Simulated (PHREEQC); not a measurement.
PHREEQC input (ion-association model, wateq4f.dat):

```
SOLUTION_MASTER_SPECIES
  Tma  Tma+  0  Tma  74.145  # tetramethylammonium, taken as a free cation
SOLUTION_SPECIES
  Tma+ = Tma+
    -log_k 0
    -gamma 4.0 0
SOLUTION 1
  temp 25
  units mol/kgw
  pH 7 charge
  F 0.046
  Tma 0.013
  Si 1.2e-06
END
```

Output (species under 1e-12 mol/kgw left out):

```
Initial solution 1.

-----------------------------Solution composition------------------------------

	Elements           Molality       Moles

	F                 4.600e-02   4.600e-02
	Si                1.200e-06   1.200e-06
	Tma               1.300e-02   1.300e-02

----------------------------Description of solution----------------------------

                                       pH  =   2.824      Charge balance
                                       pe  =   4.000
                        Activity of water  =   0.999
                 Ionic strength (mol/kgw)  =   1.467e-02
                       Mass of water (kg)  =   1.000e+00
                 Total alkalinity (eq/kg)  =  -3.300e-02
                       Temperature (°C)  =  25.00
                  Electrical balance (eq)  =   1.735e-18
 Percent error, 100*(Cat-|An|)/(Cat+|An|)  =   0.00
                               Iterations  =  13
                                  Total H  = 1.110454e+02
                                  Total O  = 5.550622e+01

----------------------------Distribution of species----------------------------

                                               Log       Log       Log    mole V
   Species          Molality    Activity  Molality  Activity     Gamma  cm³/mol

   H+              1.666e-03   1.500e-03    -2.778    -2.824    -0.045      0.00
   OH-             7.553e-12   6.666e-12   -11.122   -11.176    -0.054     (0)
   H2O             5.551e+01   9.990e-01     1.744    -0.000     0.000     18.07
F             4.600e-02
   HF              2.635e-02   2.644e-02    -1.579    -1.578     0.001     (0)
   F-              1.331e-02   1.175e-02    -1.876    -1.930    -0.054     (0)
   H2F2            1.815e-03   1.821e-03    -2.741    -2.740     0.001     (0)
   HF2-            1.350e-03   1.192e-03    -2.870    -2.924    -0.054     (0)
   SiF6-2          1.200e-06   7.466e-07    -5.921    -6.127    -0.206     (0)
Si            1.200e-06
   SiF6-2          1.200e-06   7.466e-07    -5.921    -6.127    -0.206     (0)
Tma           1.300e-02
   Tma+            1.300e-02   1.150e-02    -1.886    -1.939    -0.053     (0)

------------------------------Saturation indices-------------------------------

  Phase               SI** log IAP   log K(298 K,   1 atm)

  Chalcedony       -9.88    -13.43   -3.55  SiO2
  Cristobalite     -9.85    -13.43   -3.59  SiO2
  H2(g)           -13.65    -16.80   -3.15  H2
  H2O(g)           -1.51     -0.00    1.51  H2O
  O2(g)           -55.89    -58.79   -2.89  O2
  Quartz           -9.45    -13.43   -3.98  SiO2
  Silicagel       -10.41    -13.43   -3.02  SiO2
  SiO2(a)         -10.72    -13.43   -2.71  SiO2

**For a gas, SI = log10(fugacity). Fugacity = pressure * phi / 1 atm.
  For ideal gases, phi = 1.
```

This is a speciation only: nothing precipitates in the calculation. Species that the database lacks are ignored. (CH3)4N+ isn't in the database: it is added as a free cation with an ion size of 4 Å. wateq4f.dat counts part of the HF as a dimer, H2F2, which phreeqc.dat doesn't know; its constant is uncertain. SiF6-2 is the database's only silicon fluoride. Rows of some solids may be left out of the saturation table. The pe isn't typed and stays at its default of 4, so the indices of metals, sulfur and redox gases mean little.
